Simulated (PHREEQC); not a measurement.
A made-up water analysis in mg/kgw, 25 °C, pH 8.06, pe 2.4: Na 3850; K 78.3; Ca 470; Mg 193; Cl 4370; S(6) as SO4 3720; Alkalinity as HCO3 10.2; Ba 2.75; Si as SiO2 90.1; Sr 215; F 5.7.

Cl is adjusted to close the charge balance.
Valence states are taken as typed.

All values are PHREEQC results (ion-association model, wateq4f.dat), not measurements.

Precipitation was switched off in this run.

Task: What ionic strength, activity of water does the model give?

Result: ionic strength 0.235 mol/kgw; activity of water 0.994.

Task: In which forms is Na present?

Result: Na+ 97 %, NaSO4- 3.5 % of the Na.

The solution is supersaturated, for example in Barite, Celestite, so a real one may precipitate; this is no full list. Complexes and solids missing from the database can't appear. SiF6-2 is the database's only silicon fluoride.
